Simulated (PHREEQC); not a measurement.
PHREEQC input (ion-association model, phreeqc.dat):

```
SOLUTION 1
  temp 63
  units mmol/kgw
  pH 7 charge
  S(6) 22
  Na 44
  N(-3) 8.3
END
```

Output:

```
Initial solution 1.

-----------------------------Solution composition------------------------------

	Elements           Molality       Moles

	N(-3)             8.300e-03   8.300e-03
	Na                4.400e-02   4.400e-02
	S(6)              2.200e-02   2.200e-02

----------------------------Description of solution----------------------------

                                       pH  =   9.554      Charge balance
                                       pe  =   4.000
    Specific Conductance (µS/cm,  63°C)  = 8478
                        Density (g/cm³)  =   0.98428
                               Volume (L)  =   1.01930
                        Activity of water  =   0.999
                 Ionic strength (mol/kgw)  =   6.223e-02
                       Mass of water (kg)  =   1.000e+00
                 Total alkalinity (eq/kg)  =   8.300e-03
                       Temperature (°C)  =  63.00
                  Electrical balance (eq)  =  -5.551e-17
 Percent error, 100*(Cat-|An|)/(Cat+|An|)  =  -0.00
                               Iterations  =   8
                                  Total H  = 1.110384e+02
                                  Total O  = 5.559473e+01

----------------------------Distribution of species----------------------------

                                               Log       Log       Log    mole V
   Species          Molality    Activity  Molality  Activity     Gamma  cm³/mol

   OH-             5.175e-04   4.053e-04    -3.286    -3.392    -0.106     -3.66
   H+              3.342e-10   2.791e-10    -9.476    -9.554    -0.078      0.00
   H2O             5.551e+01   9.988e-01     1.744    -0.001     0.000     18.35
H(0)          7.772e-31
   H2              3.886e-31   3.942e-31   -30.410   -30.404     0.006     28.58
N(-3)         8.300e-03
   NH3             7.783e-03   7.895e-03    -2.109    -2.103     0.006     24.76
   NH4+            4.699e-04   3.620e-04    -3.328    -3.441    -0.113     18.43
   NH4SO4-         4.752e-05   3.779e-05    -4.323    -4.423    -0.099     45.11
Na            4.400e-02
   Na+             4.191e-02   3.351e-02    -1.378    -1.475    -0.097      0.07
   NaSO4-          2.095e-03   1.685e-03    -2.679    -2.773    -0.094     13.32
   NaOH            1.339e-15   1.358e-15   -14.873   -14.867     0.006     (0)
O(0)          3.976e-21
   O2              1.988e-21   2.017e-21   -20.702   -20.695     0.006     32.51
S(6)          2.200e-02
   SO4-2           1.986e-02   8.105e-03    -1.702    -2.091    -0.389     17.09
   NaSO4-          2.095e-03   1.685e-03    -2.679    -2.773    -0.094     13.32
   NH4SO4-         4.752e-05   3.779e-05    -4.323    -4.423    -0.099     45.11
   HSO4-           7.057e-10   5.613e-10    -9.151    -9.251    -0.099     41.68

------------------------------Saturation indices-------------------------------

  Phase               SI** log IAP   log K(336 K,   1 atm)

  H2(g)           -27.27    -30.40   -3.14  H2
  H2O(g)           -0.65     -0.00    0.65  H2O
  NH3(g)           -3.21     -2.10    1.11  NH3
  O2(g)           -17.62    -20.70   -3.07  O2

**For a gas, SI = log10(fugacity). Fugacity = pressure * phi / 1 atm.
  For ideal gases, phi = 1.
```

This is a speciation only: nothing precipitates in the calculation. Species that the database lacks are ignored. Constants without temperature data keep their 25 °C values here. Rows of some solids may be left out of the saturation table. The pe isn't typed and stays at its default of 4, so the indices of metals, sulfur and redox gases mean little. Solids whose constants lack an enthalpy keep their 25 °C log K in the table.
